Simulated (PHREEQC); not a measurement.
1.5 mol of Quartz (SiO2) reacts with 1 kg of water at 25 °C by the database's rate law, with 0.87 m² per mol, salt factor 1. Oxygen is held at 0.21 atm. CO2 from the air is kept out. Precipitation was switched off in this run.

All values are PHREEQC results (ion-association model, phreeqc.dat), not measurements.

Q: Predict SI of Quartz at time (s) = 3000000, 1.19e8.

A: 
```csv
time (s),SI of Quartz
3000000,-3.12
1.19e8,-1.53
```

Species that the database lacks are ignored.
